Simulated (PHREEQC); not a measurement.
PHREEQC input (ion-association model, wateq4f.dat):

```
SOLUTION 1
  temp 25
  units mol/kgw
  pH 7 charge
  N(5) 0.0174
  Pb 0.0087
  As(5) 5.1e-05
  S(6) 0.17
  Na 0.34
END
```

Output (species under 1e-12 mol/kgw left out):

```
Initial solution 1.

-----------------------------Solution composition------------------------------

	Elements           Molality       Moles

	As(5)             5.100e-05   5.100e-05
	N(5)              1.740e-02   1.740e-02
	Na                3.400e-01   3.400e-01
	Pb                8.700e-03   8.700e-03
	S(6)              1.700e-01   1.700e-01

----------------------------Description of solution----------------------------

                                       pH  =   4.982      Charge balance
                                       pe  =   4.000
                        Activity of water  =   0.992
                 Ionic strength (mol/kgw)  =   4.263e-01
                       Mass of water (kg)  =   1.000e+00
                 Total alkalinity (eq/kg)  =  -5.100e-05
                       Temperature (°C)  =  25.00
                  Electrical balance (eq)  =  -8.049e-15
 Percent error, 100*(Cat-|An|)/(Cat+|An|)  =  -0.00
                               Iterations  =  10
                                  Total H  = 1.110126e+02
                                  Total O  = 5.623862e+01

----------------------------Distribution of species----------------------------

                                               Log       Log       Log    mole V
   Species          Molality    Activity  Molality  Activity     Gamma  cm³/mol

   H+              1.353e-05   1.041e-05    -4.869    -4.982    -0.114      0.00
   OH-             1.477e-09   9.535e-10    -8.830    -9.021    -0.190     (0)
   H2O             5.551e+01   9.917e-01     1.744    -0.004     0.000     18.07
As(5)         5.100e-05
   H2AsO4-         5.008e-05   3.659e-05    -4.300    -4.437    -0.136     (0)
   HAsO4-2         8.527e-07   2.431e-07    -6.069    -6.614    -0.545     (0)
   H3AsO4          6.892e-08   7.603e-08    -7.162    -7.119     0.043     (0)
N(5)          1.740e-02
   NO3-            1.732e-02   1.086e-02    -1.761    -1.964    -0.203     (0)
   PbNO3+          7.890e-05   5.765e-05    -4.103    -4.239    -0.136     (0)
Na            3.400e-01
   Na+             2.999e-01   2.137e-01    -0.523    -0.670    -0.147     (0)
   NaSO4-          4.010e-02   2.811e-02    -1.397    -1.551    -0.154     (0)
Pb            8.700e-03
   PbSO4           4.802e-03   5.297e-03    -2.319    -2.276     0.043     (0)
   Pb(SO4)2-2      2.560e-03   7.298e-04    -2.592    -3.137    -0.545     (0)
   Pb+2            1.258e-03   3.588e-04    -2.900    -3.445    -0.545     (0)
   PbNO3+          7.890e-05   5.765e-05    -4.103    -4.239    -0.136     (0)
   PbOH+           9.119e-07   6.664e-07    -6.040    -6.176    -0.136     (0)
   Pb2OH+3         9.010e-08   5.353e-09    -7.045    -8.271    -1.226     (0)
   Pb(OH)2         2.238e-11   2.469e-11   -10.650   -10.607     0.043     (0)
S(6)          1.700e-01
   SO4-2           1.199e-01   2.625e-02    -0.921    -1.581    -0.660     (0)
   NaSO4-          4.010e-02   2.811e-02    -1.397    -1.551    -0.154     (0)
   PbSO4           4.802e-03   5.297e-03    -2.319    -2.276     0.043     (0)
   Pb(SO4)2-2      2.560e-03   7.298e-04    -2.592    -3.137    -0.545     (0)
   HSO4-           3.926e-05   2.658e-05    -4.406    -4.575    -0.169     (0)

------------------------------Saturation indices-------------------------------

  Phase               SI** log IAP   log K(298 K,   1 atm)

  Anglesite         2.76     -5.03   -7.79  PbSO4
  As2O5(cr)       -22.46    -14.23    8.23  As2O5
  H2(g)           -17.96    -21.11   -3.15  H2
  H2O(g)           -1.51     -0.00    1.51  H2O
  Larnakite         1.77      1.49   -0.28  PbO:PbSO4
  Litharge         -6.20      6.52   12.72  PbO
  Massicot         -6.39      6.52   12.91  PbO
  Minium          -36.18     37.51   73.69  Pb3O4
  Mirabilite       -1.84     -2.96   -1.11  Na2SO4:10H2O
  O2(g)           -47.27    -50.16   -2.89  O2
  Pb(OH)2          -1.64      6.51    8.15  Pb(OH)2
  Pb2O(OH)2       -13.17     13.03   26.20  PbO:Pb(OH)2
  Pb2O3           -30.05     30.99   61.04  Pb2O3
  Pb3(AsO4)2       -1.50    -36.90  -35.40  Pb3(AsO4)2
  Pb3O2SO4         -2.39      8.01   10.40  PbSO4:2PbO
  Pb4(OH)6SO4      -6.59     14.51   21.10  Pb4(OH)6SO4
  Pb4O3SO4         -7.58     14.52   22.10  PbSO4:3PbO
  PbMetal         -15.72    -11.45    4.27  Pb
  PbO:0.3H2O       -6.47      6.51   12.98  PbO:0.33H2O
  Plattnerite     -24.82     24.48   49.30  PbO2
  Thenardite       -2.74     -2.92   -0.18  Na2SO4

**For a gas, SI = log10(fugacity). Fugacity = pressure * phi / 1 atm.
  For ideal gases, phi = 1.
```

Precipitation was switched off in this run. Saturation is exceeded, for instance for Anglesite, Larnakite; the values hold only as long as no solid forms. The database has no arsenate complexes of Pb. Rows of some solids may be left out of the saturation table. The pe isn't typed and stays at its default of 4, so the indices of metals, sulfur and redox gases mean little.
